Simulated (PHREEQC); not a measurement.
Part of a PHREEQC output (ion-association model, phreeqc.dat) (species under 1e-09 mol/kgw left out):

```
Initial solution 1.

-----------------------------Solution composition------------------------------

	Elements           Molality       Moles

	F                 3.180e-01   3.180e-01
	N(-3)             8.000e-02   8.000e-02
	Si                3.000e-03   3.000e-03

----------------------------Description of solution----------------------------

                                       pH  =   2.860      Charge balance
                                       pe  =   4.000
    Specific Conductance (µS/cm,  90°C)  = 20270
                        Density (g/cm³)  =   0.98982
                               Volume (L)  =   1.01816
                        Activity of water  =   0.994
                 Ionic strength (mol/kgw)  =   8.469e-02
                       Mass of water (kg)  =   1.000e+00
                 Total alkalinity (eq/kg)  =  -2.380e-01
                       Temperature (°C)  =  90.00
                           Pressure (atm)  = 500.00
                  Electrical balance (eq)  =  -9.975e-17
 Percent error, 100*(Cat-|An|)/(Cat+|An|)  =  -0.00
                               Iterations  =  19
                                  Total H  = 1.115584e+02
                                  Total O  = 5.550622e+01

----------------------------Distribution of species----------------------------

                                               Log       Log       Log    mole V
   Species          Molality    Activity  Molality  Activity     Gamma  cm³/mol

   H+              1.687e-03   1.380e-03    -2.773    -2.860    -0.087      0.00
   H2O             5.551e+01   9.940e-01     1.744    -0.003     0.000     18.25
F             3.180e-01
   HF              1.936e-01   1.975e-01    -0.713    -0.705     0.008     14.39
   F-              4.502e-02   3.395e-02    -1.347    -1.469    -0.123     -1.49
   HF2-            3.066e-02   2.362e-02    -1.513    -1.627    -0.113     22.47
   SiF6-2          3.000e-03   1.084e-03    -2.523    -2.965    -0.442     41.76
N(-3)         8.000e-02
   NH4+            8.000e-02   5.898e-02    -1.097    -1.229    -0.132     18.56
   NH3             9.038e-07   9.216e-07    -6.044    -6.035     0.008     24.75
Si            3.000e-03
   SiF6-2          3.000e-03   1.084e-03    -2.523    -2.965    -0.442     41.76

------------------------------Saturation indices-------------------------------

  Phase               SI** log IAP   log K(363 K, 500 atm)

  Chalcedony       -7.36    -10.22   -2.86  SiO2
  H2(g)           -13.98    -17.31   -3.32  H2
  H2O(g)           -0.03     -0.00    0.03  H2O
  NH3(g)           -6.58     -6.04    0.55  NH3
  O2(g)           -37.58    -40.93   -3.35  O2
  Quartz           -7.10    -10.22   -3.12  SiO2
  SiO2(a)          -7.85    -10.22   -2.37  SiO2

**For a gas, SI = log10(fugacity). Fugacity = pressure * phi / 1 atm.
  For ideal gases, phi = 1.
```

### Question
What share of the F does its main species hold, and what mean charge does dissolved F carry?

### Answer
HF holds 61 % of the F; over all its species the charge per F is -0.26.

No solid was allowed to form. Under pressure, the constants of complexes without a molar volume in the database are unreliable. Away from 25 °C the constants follow the database's enthalpies or fits; those with neither stay at their 25 °C values. SiF6-2 is the database's only silicon fluoride. Rows of some solids may be left out of the saturation table. The pe isn't typed and stays at its default of 4, so the indices of metals, sulfur and redox gases mean little. The printed conductance leaves out ions that have no diffusion coefficient in the database. Solids whose constants lack an enthalpy keep their 25 °C log K in the table. Solids without a molar volume get a wrong pressure term in the table.
